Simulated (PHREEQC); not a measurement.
Consider water at 15 °C with 0.021 mol NH4HS, 0.00027 mol NaCl and 0.029 mol NaAsO2 per kg of water. Closed to the air; pH follows from the charge balance.

Computed with PHREEQC (ion-association model, wateq4f.dat).

Problem. The ionic strength comes out as 0.0305 mol/kgw. What activity coefficients do AsS(OH)(HS)-, HAsO3-2, H2AsO3-, NH4+, Na+ get?

Solution. AsS(OH)(HS)- 0.86, HAsO3-2 0.52, H2AsO3- 0.85, NH4+ 0.85, Na+ 0.85.

Precipitation was switched off in this run. The polysulfide entries of wateq4f.dat were taken out for this run.
